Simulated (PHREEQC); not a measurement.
A made-up water analysis in mg/kgw, 20 °C, pH 6.23, pe 11.3:

```tsv
constituent	mg/kgw
Na	578
K	38.4
Ca	290
Mg	50.3
Cl	774
S(6) as SO4	402
Alkalinity as HCO3	843
Ba	2.75
```

Valence states are taken as typed.

The numbers come from PHREEQC with the ion-association model, phreeqc.dat.

Precipitation was switched off in this run.

### Question
Order these S species by the share of S that they hold, largest first: MgSO4, CaSO4, SO4-2, KSO4-, NaSO4-.

### Answer
SO4-2 (74 %), CaSO4 (16 %), MgSO4 (5.6 %), NaSO4- (4.0 %), KSO4- (0.21 %)

The pH is 6.23 and the ionic strength 0.0526 mol/kgw. The solution is supersaturated, for example in Barite, so a real one may precipitate; this is no full list.
